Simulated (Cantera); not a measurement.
An isothermal, constant-pressure homogeneous reactor starts with C₂H₆ : O₂ : N₂ = 0.0071 : 0.0066 : 1 (molar parts), at 1250 K and 101000 Pa.

Detailed kinetics in Cantera: GRI-Mech 3.0 (53 species, 325 reactions).

Task: Predict: x(C₂H₆) at 20.0 s; x(O₂) at 20.0 s; x(H₂) at 20.0 s; x(HCN) at 20.0 s.

Result: 
- x(C₂H₆) at 20.0 s: 1.75e-7 (gas-phase equilibrium 9.53e-10)
- x(O₂) at 20.0 s: 1.37e-7 (gas-phase equilibrium <1e-12)
- x(H₂) at 20.0 s: 0.0106 (gas-phase equilibrium 0.0199)
- x(HCN) at 20.0 s: 5.08e-8 (gas-phase equilibrium 0.000821)
